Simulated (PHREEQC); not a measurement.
Predominance of As at 25 °C: total As 7e-06 mol/kgw, F 0.00023, in an inert sodium salt; pH is set by adding NaOH or an inert acid, and the ionic strength runs from 0.011 to 0.15 mol/kgw over the map. No CO2 enters from the air. The second axis is pe, inside the stability field of water, with full redox equilibrium. The run lets Arsenolite, As_native precipitate or redissolve, and no other solid.  Each point names the form that holds most of the As.

Model: ion-association model, wateq4f.dat, run in PHREEQC.

Which form predominates at each of these points? (1) pH 13, pe -4 (Eh -0.24 V); (2) pH 10, pe 9 (Eh 0.53 V); (3) pH 4, pe 14 (Eh 0.83 V); (4) pH 13, pe -8 (Eh -0.47 V); (5) pH 5, pe -1 (Eh -0.06 V).

(1) AsO4-3; (2) HAsO4-2; (3) H2AsO4-; (4) AsO4-3; (5) H3AsO3 (aq).

Phases and species missing from the database can't appear, and slow reactions may keep a real system off this map.
